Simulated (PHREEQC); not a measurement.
# Brine: an equilibrium model

Consider water at 25 °C with 1.2 mol/kgw K2CO3 and 0.1 mol/kgw Na2SO4. Closed to the air; pH follows from the charge balance.

All values are PHREEQC results (Pitzer model, pitzer.dat), not measurements.

Task: Give the saturation index SI = log(IAP/K) of Natron (Na2CO3:10H2O), Glaserite (NaK3(SO4)2), Arcanite (K2SO4), Trona (Na3H(CO3)2:2H2O), Thenardite (Na2SO4), before anything precipitates. Which could form?

Result: Natron -2.61; Glaserite -1.88; Arcanite -0.36; Trona -5.82; Thenardite -4.36. All of them are undersaturated. (pH 11.95.)

In brines, pH and single-ion activities rest on the MacInnes convention.
